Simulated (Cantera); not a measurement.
An adiabatic, constant-volume homogeneous reactor starts with C₂H₄ : O₂ : N₂ = 1 : 2.2 : 30 (molar parts), equivalence ratio 1.4, at 1248 K and 0.380 bar.

Cantera simulation using GRI-Mech 3.0 (53 species, 325 reactions); the numbers are that mechanism's predictions, not measurements. GRI-Mech 3.0 was tuned for natural gas; its chemistry of ethylene as a main component is partial and can be far from experiment.

One state of this run: T (K) = 2174; P (bar) = 0.678; x C₂H₄ = <1e-12; x O₂ = 1.86e-5; x HO₂ = 3.03e-9; x C₂H₆ = <1e-12; x CO₂ = 0.0243. x: mole fraction; the columns are a selection and need not sum to one.

Q: Which value of t (s) does it belong to?
A. 0.162
B. 1.62e-5
C. 0.0131
D. 7.00e-6

A: A, 0.162
